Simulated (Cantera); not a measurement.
An adiabatic, constant-volume homogeneous reactor starts with C2H4 : O2 : N2 = 1 : 8.82 : 33.2 (molar parts), equivalence ratio 0.34, at 1375 K and 1.00 atm.

Cantera simulation using GRI-Mech 3.0 (53 species, 325 reactions); the numbers are that mechanism's predictions, not measurements. GRI-Mech 3.0 was tuned for natural gas; its chemistry of ethylene as a main component is partial and can be far from experiment.

**Question.** Predict: time of steepest temperature rise; temperature at 0.100 s; equilibrium temperature; x(O2) at 0.100 s; x(CO2) at 0.100 s; x(HO2) at 0.100 s; x(OH) at 0.100 s.

**Answer.** 
```
Quantity                                                             Value
---------------------------------  ---------------------------------------
time of steepest temperature rise                                  84.3 µs
temperature at 0.100 s                                              2334 K
equilibrium temperature                                             2332 K
x(O2) at 0.100 s                       0.128 (gas-phase equilibrium 0.127)
x(CO2) at 0.100 s                    0.0450 (gas-phase equilibrium 0.0450)
x(HO2) at 0.100 s                  4.72e-6 (gas-phase equilibrium 4.68e-6)
x(OH) at 0.100 s                   0.00425 (gas-phase equilibrium 0.00422)
```
